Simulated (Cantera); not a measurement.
Premixed flame

A freely propagating, adiabatic, planar premixed flame of C2H6 : O2 : N2 = 1 : 3.65 : 14.6 (molar parts), equivalence ratio 0.96, unburnt at 348 K and 3.10 bar; mixture-averaged transport, grid criteria slope 0.08 and curve 0.16, no radiation.

Computed with Cantera and GRI-Mech 3.0 (53 species, 325 reactions). Burning velocities carry a grid error of a few per cent, more on coarse grids.

```csv
z (mm),T (K),u (m/s),x C2H6,x O2,x O,x HO2,x C2H2,x C2H
-0.499,348,0.342,0.0519,0.189,<1e-8,3.21e-8,1.03e-8,<1e-8
-0.333,350,0.345,0.0519,0.189,<1e-8,4.09e-7,1.76e-7,<1e-8
-0.250,358,0.354,0.0517,0.188,<1e-8,2.58e-6,1.41e-6,<1e-8
-0.166,426,0.422,0.0505,0.182,<1e-8,2.65e-5,1.60e-5,<1e-8
-0.0832,843,0.854,0.0369,0.145,1.13e-7,0.000356,0.000177,<1e-8
-0.0416,1270,1.31,0.0169,0.103,1.17e-5,0.000411,0.000423,<1e-8
0,1690,1.76,0.000994,0.0566,0.000428,0.000159,0.000645,5.32e-7
0.0416,1867,1.94,1.06e-6,0.0326,0.00192,2.74e-5,7.29e-5,3.10e-7
0.0832,1938,2.00,<1e-8,0.0247,0.00230,1.54e-5,1.40e-6,<1e-8
0.166,2021,2.07,<1e-8,0.0194,0.00184,9.52e-6,<1e-8,<1e-8
0.333,2102,2.15,<1e-8,0.0156,0.00113,5.30e-6,<1e-8,<1e-8
0.665,2165,2.20,<1e-8,0.0126,0.000607,2.80e-6,<1e-8,<1e-8
1.33,2206,2.24,<1e-8,0.0106,0.000339,1.63e-6,<1e-8,<1e-8
```
x: mole fraction of selected species; z is measured from the peak of heat release.

| Property | Result |
|---|---|
| laminar burning velocity | 34.2 cm/s |
| thermal thickness | 0.166 mm |
| peak x(O) | 0.00230 |
| peak x(HO2) | 0.000457 |
| peak x(C2H2) | 0.000673 |
| peak x(C2H) | 8.33e-7 |
